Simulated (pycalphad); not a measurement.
Al-Cu solution, phase liquid, at 1677 °C; mixing quantities and activities refer to the pure elements in the same phase at that temperature, stable or not.

All values are pycalphad results on the COST 507 light-alloy database (1999) (1 atm), not direct measurements. The data set is of 1999 and partly superseded.

The enthalpy of mixing at x = 0.5 is -16.66 kJ/mol.

Question: Take a regular solution with Ω = 4 ΔH(0.5). How do its activities of Cu, and those of an ideal solution, compare with the assessed ones?

Answer: Ω = -66.6 kJ/mol, a = x exp[Ω(1 − x)²/RT].

| x(Cu) | ideal | regular | assessed | assessed / regular |
|---|---|---|---|---|
| 0.02 | 0.02 | 0.000386 | 0.00222 | 5.7 |
| 0.05 | 0.05 | 0.00123 | 0.00582 | 4.8 |
| 0.1 | 0.1 | 0.00359 | 0.0127 | 3.6 |
| 0.2 | 0.2 | 0.0144 | 0.0313 | 2.2 |
| 0.3 | 0.3 | 0.0401 | 0.0597 | 1.5 |
| 0.4 | 0.4 | 0.0911 | 0.104 | 1.1 |
| 0.5 | 0.5 | 0.179 | 0.174 | 0.97 |
| 0.6 | 0.6 | 0.311 | 0.281 | 0.90 |
| 0.7 | 0.7 | 0.484 | 0.435 | 0.90 |
| 0.8 | 0.8 | 0.679 | 0.632 | 0.93 |
| 0.9 | 0.9 | 0.864 | 0.843 | 0.98 |
| 0.95 | 0.95 | 0.940 | 0.934 | 0.99 |
| 0.98 | 0.98 | 0.978 | 0.977 | 1.00 |
The regular model is symmetric and has no excess entropy; the assessment has an excess entropy of -2.0 J/(mol K) at x = 0.5, and ΔH = -8.20 at x = 0.2 against -13.44 kJ/mol at 0.8.
